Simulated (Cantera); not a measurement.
Mixture: 8.34 % C₂H₄, 19.3 % O₂, 72.4 % N₂, at 9.30 bar, adiabatic and at constant pressure. Ignition delay is the time to a rise of 400 K.

Cantera simulation using GRI-Mech 3.0 (53 species, 325 reactions); the numbers are that mechanism's predictions, not measurements. GRI-Mech 3.0 was tuned for natural gas; its chemistry of ethylene as a main component is partial and can be far from experiment.

Problem. Predict: delay at 1050 K; delay at 1125 K; delay at 1200 K; delay at 1275 K; delay at 1350 K; delay at 1425 K; apparent activation energy between 1275 and 1425 K.

Solution. 
* **delay at 1050 K**: 31.5 ms
* **delay at 1125 K**: 6.05 ms
* **delay at 1200 K**: 0.931 ms
* **delay at 1275 K**: 0.158 ms
* **delay at 1350 K**: 34.7 µs
* **delay at 1425 K**: 11.0 µs
* **apparent activation energy between 1275 and 1425 K**: 270 kJ/mol
